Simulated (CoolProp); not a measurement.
A single-stage vapour-compression cycle with the fluid: evaporating at 317.15 K (dew point), condensing at 345.15 K (bubble point), superheat 0 K, subcooling 2 K, compressor efficiency 0.6, no pressure losses. The same conditions are run with several fluids, on thermodynamics alone (safety and materials aside).

The numbers come from the reference Helmholtz-energy equation of state of each fluid (R1234ze(Z): Akasaka 2019; R11: Jacobsen 1992; c-C4F8 (RC318): Platzer 1990; R407C: Lemmon 2003; R245fa: Akasaka 2015; sulfur dioxide: Gao 2016) in CoolProp. The equations of Platzer and Polt are older, rougher fits. Blends and air are pseudo-pure fits.

```json
[
 {"fluid": "R1234ze(Z)", "cooling COP": "5.99", "pressure ratio": "2.16", "discharge temperature (K)": "?", "refrigerating effect (kJ/kg)": "158", "volumetric capacity (kJ/m³)": "2510"},
 {"fluid": "R11", "cooling COP": "?", "pressure ratio": "2.18", "discharge temperature (K)": "360.4", "refrigerating effect (kJ/kg)": "150", "volumetric capacity (kJ/m³)": "1630"},
 {"fluid": "c-C4F8 (RC318)", "cooling COP": "5.16", "pressure ratio": "2.04", "discharge temperature (K)": "345.1", "refrigerating effect (kJ/kg)": "63.6", "volumetric capacity (kJ/m³)": "?"},
 {"fluid": "R407C", "cooling COP": "4.13", "pressure ratio": "?", "discharge temperature (K)": "364.3", "refrigerating effect (kJ/kg)": "?", "volumetric capacity (kJ/m³)": "?"},
 {"fluid": "R245fa", "cooling COP": "5.93", "pressure ratio": "2.25", "discharge temperature (K)": "349.1", "refrigerating effect (kJ/kg)": "?", "volumetric capacity (kJ/m³)": "2270"},
 {"fluid": "sulfur dioxide", "cooling COP": "?", "pressure ratio": "2.10", "discharge temperature (K)": "394.4", "refrigerating effect (kJ/kg)": "298", "volumetric capacity (kJ/m³)": "5720"}
]
```

**Question.** What belongs in the gaps?

**Answer.** 
- R1234ze(Z), discharge temperature (K): 353.5
- R11, cooling COP: 6.24
- c-C4F8 (RC318), volumetric capacity (kJ/m³): 3140
- R407C, pressure ratio: 2.08
- R407C, refrigerating effect (kJ/kg): 111
- R407C, volumetric capacity (kJ/m³): 8480
- R245fa, refrigerating effect (kJ/kg): 143
- sulfur dioxide, cooling COP: 6.09

The compression ends wet for: c-C4F8 (RC318).
